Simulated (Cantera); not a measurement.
Source: NASA polynomial tables (part measured, part estimated), evaluated in Cantera. Values are per mole of reaction as written; species without (g) are pure solids or liquids, kept so even where they would boil at 1 bar.

Zr + O₂(g) = ZrO₂(g)

| T (K) | ΔH° (kJ) | ΔS° (J/K) | ΔG° (kJ) | log10 K |
|---|---|---|---|---|
| 300 | (withheld) | (withheld) | (withheld) | (withheld) |
| 523 | -287.7 | 25.9 | -301.2 | 30.09 |
| 573 | -288.0 | 25.3 | -302.5 | 27.58 |
| 623 | -288.3 | 24.8 | -303.8 | 25.47 |
| 673 | (withheld) | (withheld) | (withheld) | (withheld) |
| 723 | -288.9 | 23.9 | -306.2 | 22.12 |
| 773 | (withheld) | (withheld) | (withheld) | (withheld) |

Q: Complete the blanks.

A: 
- 300, ΔH° (kJ): -286.2
- 300, ΔS° (J/K): 29.7
- 300, ΔG° (kJ): -295.1
- 300, log10 K: 51.38
- 673, ΔH° (kJ): -288.6
- 673, ΔS° (J/K): 24.4
- 673, ΔG° (kJ): -305.0
- 673, log10 K: 23.67
- 773, ΔH° (kJ): -289.3
- 773, ΔS° (J/K): 23.4
- 773, ΔG° (kJ): -307.4
- 773, log10 K: 20.77
